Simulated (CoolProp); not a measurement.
A simple Rankine cycle with R1234ze(E): condensing at 306.15 K, boiler at 1.68 MPa, turbine inlet 360.1 K, turbine efficiency 0.9, pump efficiency 0.7, no recuperator. Each further row changes one setting.

Model: reference Helmholtz-energy equation of state, Thol 2016, in CoolProp.

```json
[
 {"case": "as stated", "thermal efficiency (%)": "8.5", "net work (kJ/kg)": "[?]", "heat in (kJ/kg)": "198", "turbine exit temperature (K)": "326.6", "volume ratio over the turbine": "2.82"},
 {"case": "turbine inlet 380.1 K", "thermal efficiency (%)": "8.5", "net work (kJ/kg)": "18.8", "heat in (kJ/kg)": "[?]", "turbine exit temperature (K)": "348.2", "volume ratio over the turbine": "2.74"},
 {"case": "condensing temperature 298.15 K", "thermal efficiency (%)": "10.1", "net work (kJ/kg)": "21.1", "heat in (kJ/kg)": "[?]", "turbine exit temperature (K)": "319.8", "volume ratio over the turbine": "3.57"},
 {"case": "boiler pressure 1.18 MPa", "thermal efficiency (%)": "5.7", "net work (kJ/kg)": "11.8", "heat in (kJ/kg)": "207", "turbine exit temperature (K)": "[?]", "volume ratio over the turbine": "[?]"},
 {"case": "turbine efficiency 0.8", "thermal efficiency (%)": "7.5", "net work (kJ/kg)": "[?]", "heat in (kJ/kg)": "198", "turbine exit temperature (K)": "328.6", "volume ratio over the turbine": "[?]"}
]
```

Complete the blanks.


- as stated, net work (kJ/kg): 16.8
- turbine inlet 380.1 K, heat in (kJ/kg): 222
- condensing temperature 298.15 K, heat in (kJ/kg): 209
- boiler pressure 1.18 MPa, turbine exit temperature (K): 340.4
- boiler pressure 1.18 MPa, volume ratio over the turbine: 1.89
- turbine efficiency 0.8, net work (kJ/kg): 14.8
- turbine efficiency 0.8, volume ratio over the turbine: 2.85
